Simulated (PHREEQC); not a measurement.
Part of a PHREEQC output (Pitzer model, pitzer.dat) (species under 1e-09 mol/kgw left out):

```
Initial solution 1.

-----------------------------Solution composition------------------------------

	Elements           Molality       Moles

	Mg                4.100e-01   4.100e-01
	S(6)              1.610e+00   1.610e+00

----------------------------Description of solution----------------------------

                                       pH  =  -0.228      Charge balance
                                       pe  =   4.000
    Specific Conductance (µS/cm,  20°C)  = 231776
                        Density (g/cm³)  =   1.11058
                               Volume (L)  =   1.05085
                        Activity of water  =   0.940
                 Ionic strength (mol/kgw)  =   3.035e+00
                       Mass of water (kg)  =   1.000e+00
                 Total alkalinity (eq/kg)  =  -2.400e+00
                       Temperature (°C)  =  20.00
                  Electrical balance (eq)  =  -7.450e-11
 Percent error, 100*(Cat-|An|)/(Cat+|An|)  =  -0.00
                               Iterations  =  23
                         Gamma iterations  =   6
                      Osmotic coefficient  =   1.03272
                         Density of water  =   0.99820
                                  Total H  = 1.134124e+02
                                  Total O  = 6.194622e+01

----------------------------Distribution of species----------------------------

                                                    MacInnes  MacInnes
                                MacInnes       Log       Log       Log    mole V
   Species          Molality    Activity  Molality  Activity     Gamma  cm³/mol

   H+              1.297e+00   1.692e+00     0.113     0.228     0.115      0.00
   H2O             5.551e+01   9.401e-01     1.744    -0.027     0.000     18.05
Mg            4.100e-01
   Mg+2            4.100e-01   2.639e-01    -0.387    -0.578    -0.191    -19.00
S(6)          1.610e+00
   HSO4-           1.103e+00   7.800e-01     0.042    -0.108    -0.150     41.24
   SO4-2           5.073e-01   5.554e-03    -0.295    -2.255    -1.961     22.41

------------------------------Saturation indices-------------------------------

  Phase               SI** log IAP   log K(293 K,   1 atm)

  Brucite         -18.48    -29.42  -10.94  Mg(OH)2
  Epsomite         -1.14     -3.02   -1.89  MgSO4:7H2O
  H2O(g)           -1.66     -0.03    1.63  H2O
  Hexahydrite      -1.44     -2.99   -1.55  MgSO4:6H2O
  Kieserite        -2.68     -2.86   -0.18  MgSO4:H2O
  Leonhardite      -2.05     -2.94   -0.89  MgSO4:4H2O
  Pentahydrite     -1.68     -2.97   -1.28  MgSO4:5H2O

**For a gas, SI = log10(fugacity). Fugacity = pressure * phi / 1 atm.
  For ideal gases, phi = 1.
```

**Question.** What share of the S does its main species hold, and what mean charge does dissolved S carry?

**Answer.** HSO4- holds 68 % of the S; over all its species the charge per S is -1.32.

No solid was allowed to form. In brines, pH and single-ion activities rest on the MacInnes convention. Rows of some solids may be left out of the saturation table. The pe isn't typed and stays at its default of 4, so the indices of metals, sulfur and redox gases mean little.
